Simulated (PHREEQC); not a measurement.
0.31 g of hydrous ferric oxide (600 m²/g; 0.2 weak and 0.005 strong sites per Fe, Dzombak-Morel constants, diffuse double layer) in 1 kg of water with 0.1 mol/kgw of an inert sodium salt and 0.0015 mmol/kgw CdCl2 and 0.015 mmol/kgw ZnCl2, at 25 °C; the pH is set by adding NaOH or the inert anion's acid. Oxygen is held at 0.21 atm. The system is closed to CO2. Precipitation was switched off in this run.

The series has 13 steps of pH, from 3 to 9.

All values are PHREEQC results (ion-association model, wateq4f.dat), not measurements.

**Question.** Near which pH is half of the Cd sorbed, and on which side is more sorbed?

**Answer.** Near pH 6.5, with more sorbed at higher pH.

**Question.** Near which pH is half of the Zn sorbed, and on which side is more sorbed?

**Answer.** Near pH 6.1, with more sorbed at higher pH.

The oxide is taken as insoluble; below pH 4 it would dissolve.
